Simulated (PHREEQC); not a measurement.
Predominance of Fe at 25 °C: total Fe 4e-06 mol/kgw, in an inert sodium salt; pH is set by adding NaOH or an inert acid, and the ionic strength runs from 0.0010 to 0.14 mol/kgw over the map. No CO2 enters from the air. The second axis is pe, inside the stability field of water, with full redox equilibrium. Only these solids could form: Goethite, Magnetite.  Each point names the form that holds most of the Fe.

Computed with PHREEQC (ion-association model, wateq4f.dat).

Which form predominates at each of these points? (1) pH 3, pe 0 (Eh 0.00 V); (2) pH 10, pe -6 (Eh -0.35 V); (3) pH 2, pe 8 (Eh 0.47 V); (4) pH 12, pe -9 (Eh -0.53 V); (5) pH 13, pe 3 (Eh 0.18 V); (6) pH 11, pe -3 (Eh -0.18 V).

(1) Fe+2; (2) Magnetite (solid); (3) Fe+2; (4) Magnetite (solid); (5) Goethite (solid); (6) Goethite (solid).

Phases and species missing from the database can't appear, and slow reactions may keep a real system off this map.  Solid Fe(OH)2 and iron metal are not in the database.
